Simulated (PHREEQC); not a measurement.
Model water analysis in mg/L, 25 °C, pH 6.39, pe -1.9:

| constituent | mg/L |
|---|---|
| Na | 294 |
| K | 16.7 |
| Ca | 287 |
| Mg | 1.76 |
| Cl | 83.1 |
| S(6) as SO4 | 693 |
| Alkalinity as HCO3 | 613 |
| Ba | 2.75 |
| B | 0.0405 |
| Si as SiO2 | 3.38 |
| Mn(2) | 0.189 |

Valence states are taken as typed.

Equilibrium calculation in PHREEQC: ion-association model, phreeqc.dat.

Problem. The ionic strength comes out as 0.0350 mol/kgw. What activity coefficients do Cl-, KSO4-, MgHCO3+, K+, CO3-2 get?

Solution. Cl- 0.84, KSO4- 0.85, MgHCO3+ 0.84, K+ 0.84, CO3-2 0.52.

No solid was allowed to form. Saturation is exceeded, for instance for Barite; the values hold only as long as no solid forms.
